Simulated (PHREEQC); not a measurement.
Part of a PHREEQC output (ion-association model, phreeqc.dat) (species under 1e-09 mol/kgw left out):

```
Initial solution 1.

-----------------------------Solution composition------------------------------

	Elements           Molality       Moles

	Cd                2.700e-02   2.700e-02
	Cl                5.400e-02   5.400e-02

----------------------------Description of solution----------------------------

                                       pH  =   5.681      Charge balance
                                       pe  =   4.000
    Specific Conductance (µS/cm,  20°C)  = 2834
                        Density (g/cm³)  =   1.00258
                               Volume (L)  =   1.00237
                        Activity of water  =   0.999
                 Ionic strength (mol/kgw)  =   4.542e-02
                       Mass of water (kg)  =   1.000e+00
                 Total alkalinity (eq/kg)  =  -1.598e-17
                       Temperature (°C)  =  20.00
                  Electrical balance (eq)  =  -1.054e-15
 Percent error, 100*(Cat-|An|)/(Cat+|An|)  =  -0.00
                               Iterations  =   7
                                  Total H  = 1.110124e+02
                                  Total O  = 5.550622e+01

----------------------------Distribution of species----------------------------

                                               Log       Log       Log    mole V
   Species          Molality    Activity  Molality  Activity     Gamma  cm³/mol

   H+              2.428e-06   2.085e-06    -5.615    -5.681    -0.066      0.00
   OH-             4.004e-09   3.280e-09    -8.398    -8.484    -0.087     -4.12
   H2O             5.551e+01   9.989e-01     1.744    -0.000     0.000     18.05
Cd            2.700e-02
   CdCl+           1.548e-02   1.282e-02    -1.810    -1.892    -0.082      4.88
   Cd+2            9.979e-03   4.691e-03    -2.001    -2.329    -0.328    -18.55
   CdCl2           1.510e-03   1.526e-03    -2.821    -2.817     0.005     23.14
   CdCl3-          3.134e-05   2.595e-05    -4.504    -4.586    -0.082     73.32
   CdOHCl          2.252e-06   2.276e-06    -5.647    -5.643     0.005     (0)
   CdOH+           1.548e-07   1.282e-07    -6.810    -6.892    -0.082     (0)
   Cd2OH+3         1.715e-08   3.138e-09    -7.766    -8.503    -0.738     (0)
Cl            5.400e-02
   Cl-             3.541e-02   2.910e-02    -1.451    -1.536    -0.085     18.07
   CdCl+           1.548e-02   1.282e-02    -1.810    -1.892    -0.082      4.88
   CdCl2           1.510e-03   1.526e-03    -2.821    -2.817     0.005     23.14
   CdCl3-          3.134e-05   2.595e-05    -4.504    -4.586    -0.082     73.32
   CdOHCl          2.252e-06   2.276e-06    -5.647    -5.643     0.005     (0)

------------------------------Saturation indices-------------------------------

  Phase               SI** log IAP   log K(293 K,   1 atm)

  Cd(OH)2          -4.62      9.03   13.65  Cd(OH)2
  H2(g)           -19.40    -22.49   -3.09  H2
  H2O(g)           -1.63     -0.00    1.63  H2O
  O2(g)           -46.19    -49.04   -2.85  O2

**For a gas, SI = log10(fugacity). Fugacity = pressure * phi / 1 atm.
  For ideal gases, phi = 1.
```

Question: What share of the Cd does its main species hold, and what mean charge does dissolved Cd carry?

Answer: CdCl+ holds 57 % of the Cd; over all its species the charge per Cd is 1.31.

This is a speciation only: nothing precipitates in the calculation. Rows of some solids may be left out of the saturation table. The pe isn't typed and stays at its default of 4, so the indices of metals, sulfur and redox gases mean little. The printed conductance leaves out ions that have no diffusion coefficient in the database.
